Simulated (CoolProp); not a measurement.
A single-stage vapour-compression cycle with R1234ze(Z): evaporating at 315.15 K (dew point), condensing at 368.15 K (bubble point), superheat 2 K, subcooling 8 K, compressor efficiency 0.6, no pressure losses. Each further row changes one setting.

Model: reference Helmholtz-energy equation of state, Akasaka 2019, in CoolProp.

```
case                              cooling COP  pressure ratio  discharge temperature (K)  refrigerating effect (kJ/kg)  volumetric capacity (kJ/m³)
--------------------------------  -----------  --------------  -------------------------  ----------------------------  ---------------------------
as stated                                2.85            3.93                      382.9                           134                         1990
evaporating temperature 320.15 K         3.28            3.38                      381.3                           137                         2350
condensing temperature 363.15 K          3.26            3.52                      377.3                           141                         2100
subcooling 13 K                          3.01            3.93                      382.9                           141                         2100
superheat 12 K                           2.90            3.93                      393.0                           143                         2040
compressor efficiency 0.5                2.37            3.93                      390.7                           134                         1990
```
